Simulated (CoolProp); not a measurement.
A single-stage vapour-compression cycle with the fluid: evaporating at 242.15 K (dew point), condensing at 310.15 K (bubble point), superheat 10 K, subcooling 5 K, compressor efficiency 0.85, no pressure losses. The same conditions are run with several fluids, on thermodynamics alone (safety and materials aside).

Model: reference Helmholtz-energy equation of state of each fluid (R1234ze(E): Thol 2016; 1-butene: Lemmon 2005; R1234yf: Lemmon 2022; R404A: Lemmon 2003; R227EA: Lemmon 2016; R1123: Akasaka 2020), in CoolProp. Blends and air are pseudo-pure fits.

```tsv
fluid	cooling COP	pressure ratio	discharge temperature (K)	refrigerating effect (kJ/kg)	volumetric capacity (kJ/m³)
R1234ze(E)	___	12.1	328.8	127	412
1-butene	2.40	___	339.3	289	___
R1234yf	2.13	9.97	324.0	___	574
R404A	2.02	8.77	___	110	1060
R227EA	2.02	12.6	___	74.6	319
R1123	1.95	___	346.2	115	1900
```

**Question.** Some entries are withheld; supply them.

**Answer.** 
- R1234ze(E), cooling COP: 2.24
- 1-butene, pressure ratio: 12.2
- 1-butene, volumetric capacity (kJ/m³): 272
- R1234yf, refrigerating effect (kJ/kg): 107
- R404A, discharge temperature (K): 335.7
- R227EA, discharge temperature (K): 311.2
- R1123, pressure ratio: 7.31
